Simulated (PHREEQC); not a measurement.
2.2 g of hydrous ferric oxide (600 m²/g; 0.2 weak and 0.005 strong sites per Fe, Dzombak-Morel constants, diffuse double layer) in 1 kg of water with 0.3 mol/kgw of an inert sodium salt and 0.00015 mol Na2SO4, 1.5e-05 mol CdCl2 and 0.00017 mol MgCl2, at 25 °C; the pH is set by adding NaOH or the inert anion's acid. O2 is buffered at 0.21 atm. No CO2 enters from the air. Precipitation was switched off in this run.

The series has 17 steps of pH, from 4 to 12.

The numbers come from PHREEQC with the ion-association model, wateq4f.dat.

Question: Near which pH is half of the S sorbed, and on which side is more sorbed?

Answer: Near pH 6.3, with more sorbed at lower pH.

Question: Near which pH is half of the Cd sorbed, and on which side is more sorbed?

Answer: Near pH 5.8, with more sorbed at higher pH.

Question: Near which pH is half of the Mg sorbed, and on which side is more sorbed?

Answer: Near pH 7.8, with more sorbed at higher pH.

Species that the database lacks are ignored.
